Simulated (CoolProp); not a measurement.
The fluid at 293.15 K and 5.63 MPa flows at 1.1 m/s in a round tube of 1 mm bore and 1.5 µm roughness, fully developed (64/Re and Nu = 3.66 if laminar; Colebrook and Gnielinski if turbulent). The same conditions are run with several fluids, on thermodynamics alone (safety and materials aside).

The numbers come from the reference Helmholtz-energy equation of state of each fluid (R1234ze(E): Thol 2016; R134a: Tillner-Roth 1994; R507A: Lemmon 2003; n-heptane: Span 2003; R407C: Lemmon 2003) in CoolProp. Blends and air are pseudo-pure fits.

```json
[
 {"fluid": "R1234ze(E)", "Reynolds number": "___", "Darcy friction factor": "0.0373", "pressure drop (Pa/m)": "27100", "heat-transfer coefficient (W/(m² K))": "3110", "mass flow (kg/h)": "3.74"},
 {"fluid": "R134a", "Reynolds number": "6110", "Darcy friction factor": "0.0371", "pressure drop (Pa/m)": "28100", "heat-transfer coefficient (W/(m² K))": "___", "mass flow (kg/h)": "3.89"},
 {"fluid": "R507A", "Reynolds number": "7830", "Darcy friction factor": "0.0350", "pressure drop (Pa/m)": "23500", "heat-transfer coefficient (W/(m² K))": "3390", "mass flow (kg/h)": "3.46"},
 {"fluid": "n-heptane", "Reynolds number": "___", "Darcy friction factor": "0.0369", "pressure drop (Pa/m)": "15400", "heat-transfer coefficient (W/(m² K))": "462", "mass flow (kg/h)": "2.14"},
 {"fluid": "R407C", "Reynolds number": "7420", "Darcy friction factor": "0.0354", "pressure drop (Pa/m)": "25400", "heat-transfer coefficient (W/(m² K))": "3920", "mass flow (kg/h)": "3.69"}
]
```

Task: Complete the blanks.

Result: 
- R1234ze(E), Reynolds number: 6010
- R134a, heat-transfer coefficient (W/(m² K)): 3400
- n-heptane, Reynolds number: 1730

Transport values come from each fluid's own correlations; those of R1234ze(E), R134a are estimates that may be off by 10 % or more.
